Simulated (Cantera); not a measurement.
Input: 1 mol SrF2, 13 mol H2O, 16 mol H2, held at 1.33 mbar.

Equilibrium computed with Cantera from the NASA thermochemical tables; the gas is ideal and each condensed phase is pure. Candidate condensed phases: H2O, Sr, SrF2, SrO, Sr(OH)2; 28 gas species. Mutual solubility and eutectic melting of coexisting phases are not modelled. Kinetics and transport are ignored.

### Question
Which condensed phases are stable at each of these points (T (K)): 1073, 1173, 1273, 1373, 1473, 1573, 1673, 1773, 1873, 1973, 2073, 2173?

### Answer
```csv
T (K),condensed phases,Sr condensed (%)
1073,SrF2(s) + SrO(s),100.0
1173,SrF2(s) + SrO(s),100.0
1273,SrF2(s) + SrO(s),100.0
1373,SrF2(s) + SrO(s),99.8
1473,SrO(s),98.2
1573,SrO(s),96.9
1673,SrO(s),94.8
1773,SrO(s),91.5
1873,SrO(s),85.6
1973,SrO(s),74.2
2073,SrO(s),50.6
2173,gas only,0.0
```

From 1073 K to 1373 K the condensed part is SrF2(s) + SrO(s). From 1473 K to 2073 K the condensed part is SrO(s). At 2173 K nothing is condensed.
